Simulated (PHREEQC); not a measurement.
Part of a PHREEQC output (ion-association model, wateq4f.dat) (species under 1e-09 mol/kgw left out):

```
Initial solution 1.

-----------------------------Solution composition------------------------------

	Elements           Molality       Moles

	Na                5.160e-02   5.160e-02
	P                 5.600e-03   5.600e-03
	S(6)              2.300e-02   2.300e-02

----------------------------Description of solution----------------------------

                                       pH  =   4.812      Charge balance
                                       pe  =   4.000
                        Activity of water  =   0.999
                 Ionic strength (mol/kgw)  =   7.036e-02
                       Mass of water (kg)  =   1.000e+00
                 Total alkalinity (eq/kg)  =  -1.774e-15
                       Temperature (°C)  =  25.00
                  Electrical balance (eq)  =   1.039e-14
 Percent error, 100*(Cat-|An|)/(Cat+|An|)  =   0.00
                               Iterations  =   9
                                  Total H  = 1.110236e+02
                                  Total O  = 5.562062e+01

----------------------------Distribution of species----------------------------

                                               Log       Log       Log    mole V
   Species          Molality    Activity  Molality  Activity     Gamma  cm³/mol

   H+              1.838e-05   1.543e-05    -4.736    -4.812    -0.076      0.00
   H2O             5.551e+01   9.987e-01     1.744    -0.001     0.000     18.07
Na            5.160e-02
   Na+             4.946e-02   3.974e-02    -1.306    -1.401    -0.095     (0)
   NaSO4-          2.140e-03   1.731e-03    -2.670    -2.762    -0.092     (0)
   NaHPO4-         1.729e-06   1.399e-06    -5.762    -5.854    -0.092     (0)
P             5.600e-03
   H2PO4-          5.545e-03   4.487e-03    -2.256    -2.348    -0.092     (0)
   HPO4-2          4.299e-05   1.805e-05    -4.367    -4.744    -0.377     (0)
   H3PO4           1.003e-05   1.019e-05    -4.999    -4.992     0.007     (0)
   NaHPO4-         1.729e-06   1.399e-06    -5.762    -5.854    -0.092     (0)
S(6)          2.300e-02
   SO4-2           2.084e-02   8.694e-03    -1.681    -2.061    -0.380     (0)
   NaSO4-          2.140e-03   1.731e-03    -2.670    -2.762    -0.092     (0)
   HSO4-           1.632e-05   1.304e-05    -4.787    -4.885    -0.097     (0)

------------------------------Saturation indices-------------------------------

  Phase               SI** log IAP   log K(298 K,   1 atm)

  H2(g)           -17.62    -20.77   -3.15  H2
  H2O(g)           -1.51     -0.00    1.51  H2O
  Mirabilite       -3.75     -4.87   -1.11  Na2SO4:10H2O
  O2(g)           -47.94    -50.83   -2.89  O2
  Thenardite       -4.68     -4.86   -0.18  Na2SO4

**For a gas, SI = log10(fugacity). Fugacity = pressure * phi / 1 atm.
  For ideal gases, phi = 1.
```

Q: What share of the Na does its main species hold, and what mean charge does dissolved Na carry?

A: Na+ holds 96 % of the Na; over all its species the charge per Na is 0.92.

This is a speciation only: nothing precipitates in the calculation. Complexes and solids missing from the database can't appear. H3PO4, which wateq4f.dat lacks, is added to it with the constant of phreeqc.dat. Rows of some solids may be left out of the saturation table. The pe isn't typed and stays at its default of 4, so the indices of metals, sulfur and redox gases mean little.
